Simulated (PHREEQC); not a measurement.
Predominance of As at 25 °C: total As 3e-06 mol/kgw, in an inert sodium salt; pH is set by adding NaOH or an inert acid, and the ionic strength runs from 0.010 to 0.15 mol/kgw over the map. No CO2 enters from the air. The second axis is pe, inside the stability field of water, with full redox equilibrium. Solids allowed: Arsenolite, As_native. Others were left out.  Each point names the form that holds most of the As.

The numbers come from PHREEQC with the ion-association model, wateq4f.dat.

Task: Which form predominates at each of these points? (1) pH 9, pe 8 (Eh 0.47 V); (2) pH 1, pe 15.5 (Eh 0.92 V); (3) pH 7, pe -2.5 (Eh -0.15 V); (4) pH 13, pe 2 (Eh 0.12 V).

Result: (1) HAsO4-2; (2) H3AsO4 (aq); (3) H3AsO3 (aq); (4) AsO4-3.

Phases and species missing from the database can't appear, and slow reactions may keep a real system off this map.
